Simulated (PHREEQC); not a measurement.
Part of a PHREEQC output (ion-association model, wateq4f.dat) (species under 1e-09 mol/kgw left out):

```
Initial solution 1.

-----------------------------Solution composition------------------------------

	Elements           Molality       Moles

	Mn(2)             2.700e-02   2.700e-02
	N(5)              6.400e-01   6.400e-01
	Ni                3.200e-01   3.200e-01
	S(6)              2.700e-02   2.700e-02

----------------------------Description of solution----------------------------

                                       pH  =   5.512      Charge balance
                                       pe  =   4.000
                        Activity of water  =   0.983
                 Ionic strength (mol/kgw)  =   9.820e-01
                       Mass of water (kg)  =   1.000e+00
                 Total alkalinity (eq/kg)  =   1.708e-16
                       Temperature (°C)  =  20.00
                  Electrical balance (eq)  =  -4.847e-14
 Percent error, 100*(Cat-|An|)/(Cat+|An|)  =  -0.00
                               Iterations  =   7
                                  Total H  = 1.110124e+02
                                  Total O  = 5.753422e+01

----------------------------Distribution of species----------------------------

                                               Log       Log       Log    mole V
   Species          Molality    Activity  Molality  Activity     Gamma  cm³/mol

   H+              4.132e-06   3.079e-06    -5.384    -5.512    -0.128      0.00
   OH-             3.720e-09   2.168e-09    -8.429    -8.664    -0.235     (0)
   H2O             5.551e+01   9.832e-01     1.744    -0.007     0.000     18.05
Mn(2)         2.700e-02
   Mn+2            2.424e-02   5.064e-03    -1.616    -2.295    -0.680     (0)
   Mn(NO3)2        2.043e-03   2.562e-03    -2.690    -2.591     0.098     (0)
   MnSO4           7.214e-04   9.044e-04    -3.142    -3.044     0.098     (0)
   MnOH+           4.263e-08   2.746e-08    -7.370    -7.561    -0.191     (0)
N(5)          6.400e-01
   NO3-            6.359e-01   3.544e-01    -0.197    -0.450    -0.254     (0)
   Mn(NO3)2        2.043e-03   2.562e-03    -2.690    -2.591     0.098     (0)
Ni            3.200e-01
   Ni+2            3.008e-01   1.168e-01    -0.522    -0.933    -0.411     (0)
   NiSO4           1.923e-02   2.411e-02    -1.716    -1.618     0.098     (0)
   NiOH+           4.560e-06   3.599e-06    -5.341    -5.444    -0.103     (0)
   Ni(SO4)2-2      3.856e-06   1.497e-06    -5.414    -5.825    -0.411     (0)
S(6)          2.700e-02
   NiSO4           1.923e-02   2.411e-02    -1.716    -1.618     0.098     (0)
   SO4-2           7.037e-03   1.107e-03    -2.153    -2.956    -0.803     (0)
   MnSO4           7.214e-04   9.044e-04    -3.142    -3.044     0.098     (0)
   Ni(SO4)2-2      3.856e-06   1.497e-06    -5.414    -5.825    -0.411     (0)
   HSO4-           4.758e-07   2.977e-07    -6.323    -6.526    -0.204     (0)

------------------------------Saturation indices-------------------------------

  Phase               SI** log IAP   log K(293 K,   1 atm)

  Birnessite      -15.86     27.74   43.60  MnO2
  Bunsenite        -2.67     10.08   12.75  NiO
  H2(g)           -19.02    -22.15   -3.13  H2
  H2O(g)           -1.65     -0.01    1.64  H2O
  Hausmannite     -17.11     45.18   62.29  Mn3O4
  Manganite        -7.12     18.22   25.34  MnOOH
  MnSO4            -8.11     -5.25    2.86  MnSO4
  Morenosite       -1.54     -3.94   -2.40  NiSO4:7H2O
  Ni(OH)2          -0.34     10.08   10.42  Ni(OH)2
  Ni4(OH)6SO4      -5.66     26.34   32.00  Ni4(OH)6SO4
  Nsutite         -14.83     27.74   42.56  MnO2
  O2(g)           -46.88    -49.73   -2.85  O2
  Pyrochroite      -6.49      8.71   15.20  Mn(OH)2
  Pyrolusite      -14.46     27.74   42.19  MnO2
  Retgersite       -1.88     -3.93   -2.05  NiSO4:6H2O

**For a gas, SI = log10(fugacity). Fugacity = pressure * phi / 1 atm.
  For ideal gases, phi = 1.
```

Problem. What share of the S does its main species hold, and what mean charge does dissolved S carry?

Solution. NiSO4 holds 71 % of the S; over all its species the charge per S is -0.52.

This is a speciation only: nothing precipitates in the calculation. Caution: at this ionic strength the ion-association model is outside its range; a Pitzer model would be the better tool where its parameters exist. Rows of some solids may be left out of the saturation table. The pe isn't typed and stays at its default of 4, so the indices of metals, sulfur and redox gases mean little.
